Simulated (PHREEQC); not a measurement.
Make-up at 38 °C: 4.32 mol MgCl2, 0.059 mol KCl and 0.0018 mol H4SiO4 per kg of water. Closed to the air; pH follows from the charge balance.

All values are PHREEQC results (Pitzer model, pitzer.dat), not measurements.

Problem. Give the saturation index SI = log(IAP/K) of MgCl2_4H2O (MgCl2:4H2O), Bischofite (MgCl2:6H2O), Carnallite (KMgCl3:6H2O), Sylvite (KCl), before anything precipitates. Which could form?

Solution. MgCl2_4H2O -2.86; Bischofite -1.11; Carnallite -1.19; Sylvite -1.08. All of them are undersaturated. (pH 3.43.)

In brines, pH and single-ion activities rest on the MacInnes convention. Constants without temperature data keep their 25 °C values here.
